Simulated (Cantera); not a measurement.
**Dilute partial oxidation**

An isothermal, constant-pressure homogeneous reactor starts with C2H6 : O2 : N2 = 0.0027 : 0.0094 : 1 (molar parts), equivalence ratio 1.0, at 1175 K and 1.88 atm.

Computed with Cantera and GRI-Mech 3.0 (53 species, 325 reactions).

```json
[
 {"t (s)": "2.00e-6", "x C2H6": "0.00267", "x O2": "0.00929", "x H2": "<1e-12", "x C2H4": "1.15e-12", "x CH4": "4.85e-12"},
 {"t (s)": "6.98e-6", "x C2H6": "0.00267", "x O2": "0.00929", "x H2": "1.28e-11", "x C2H4": "2.47e-11", "x CH4": "5.89e-11"},
 {"t (s)": "2.44e-5", "x C2H6": "0.00267", "x O2": "0.00929", "x H2": "3.00e-10", "x C2H4": "6.62e-10", "x CH4": "7.13e-10"},
 {"t (s)": "8.51e-5", "x C2H6": "0.00267", "x O2": "0.00929", "x H2": "1.07e-8", "x C2H4": "2.01e-8", "x CH4": "8.55e-9"},
 {"t (s)": "0.000297", "x C2H6": "0.00267", "x O2": "0.00929", "x H2": "3.56e-7", "x C2H4": "6.05e-7", "x CH4": "9.75e-8"},
 {"t (s)": "0.00104", "x C2H6": "0.00264", "x O2": "0.00928", "x H2": "1.67e-5", "x C2H4": "2.70e-5", "x CH4": "8.46e-7"},
 {"t (s)": "0.00362", "x C2H6": "0.00105", "x O2": "0.00847", "x H2": "0.000952", "x C2H4": "0.00123", "x CH4": "6.79e-5"},
 {"t (s)": "0.0126", "x C2H6": "1.20e-7", "x O2": "0.00274", "x H2": "0.000989", "x C2H4": "9.80e-7", "x CH4": "0.000102"},
 {"t (s)": "0.0442", "x C2H6": "<1e-12", "x O2": "0.000151", "x H2": "0.000111", "x C2H4": "<1e-12", "x CH4": "<1e-12"},
 {"t (s)": "0.154", "x C2H6": "<1e-12", "x O2": "2.35e-5", "x H2": "6.98e-5", "x C2H4": "<1e-12", "x CH4": "<1e-12"},
 {"t (s)": "0.538", "x C2H6": "<1e-12", "x O2": "3.96e-6", "x H2": "5.64e-5", "x C2H4": "<1e-12", "x CH4": "<1e-12"},
 {"t (s)": "1.88", "x C2H6": "<1e-12", "x O2": "5.75e-7", "x H2": "5.38e-5", "x C2H4": "<1e-12", "x CH4": "<1e-12"},
 {"t (s)": "6.56", "x C2H6": "<1e-12", "x O2": "1.01e-7", "x H2": "5.35e-5", "x C2H4": "<1e-12", "x CH4": "<1e-12"},
 {"t (s)": "22.9", "x C2H6": "<1e-12", "x O2": "2.34e-8", "x H2": "5.35e-5", "x C2H4": "<1e-12", "x CH4": "<1e-12"},
 {"t (s)": "80.0", "x C2H6": "<1e-12", "x O2": "6.09e-9", "x H2": "5.34e-5", "x C2H4": "<1e-12", "x CH4": "<1e-12"}
]
```
x: mole fraction; the columns are a selection and need not sum to one.

Equilibrium at this temperature and pressure: C2H6 <1e-12, O2 <1e-12, H2 5.33e-5, C2H4 <1e-12, CH4 <1e-12 (gas phase only).
